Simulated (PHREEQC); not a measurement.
Alkaline etch or developer (model solution)

A solution holds 22 mmol/kgw TMAH and 0.022 mmol/kgw H4SiO4, at 25 °C. Closed to the air; pH follows from the charge balance.

Model: ion-association model, wateq4f.dat, run in PHREEQC.

Problem. Give the saturation index SI = log(IAP/K) of Chalcedony (SiO2), Quartz (SiO2), SiO2(a) (SiO2), before anything precipitates. Which could form?

Solution. Chalcedony -3.69; Quartz -3.26; SiO2(a) -4.53. All of them are undersaturated. (pH 12.28.)

(CH3)4N+ isn't in the database: it is added as a free cation with an ion size of 4 Å.
